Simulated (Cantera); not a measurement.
Mixture: C2H4 : O2 : N2 = 1 : 3.3 : 12.4 (molar parts), equivalence ratio 0.91, at 590000 Pa, adiabatic and at constant volume. Ignition delay is the time to a rise of 400 K.

Detailed kinetics in Cantera: GRI-Mech 3.0 (53 species, 325 reactions). GRI-Mech 3.0 was tuned for natural gas; its chemistry of ethylene as a main component is partial and can be far from experiment.

Question: Predict: delay at 1250 K; delay at 1350 K; delay at 1450 K; delay at 1550 K; delay at 1650 K; delay at 1750 K; apparent activation energy between 1550 and 1750 K.

Answer: 
```json
{
 "delay at 1250 K": "0.234 ms",
 "delay at 1350 K": "30.9 µs",
 "delay at 1450 K": "10.4 µs",
 "delay at 1550 K": "5.57 µs",
 "delay at 1650 K": "3.58 µs",
 "delay at 1750 K": "2.52 µs",
 "apparent activation energy between 1550 and 1750 K": "89 kJ/mol"
}
```
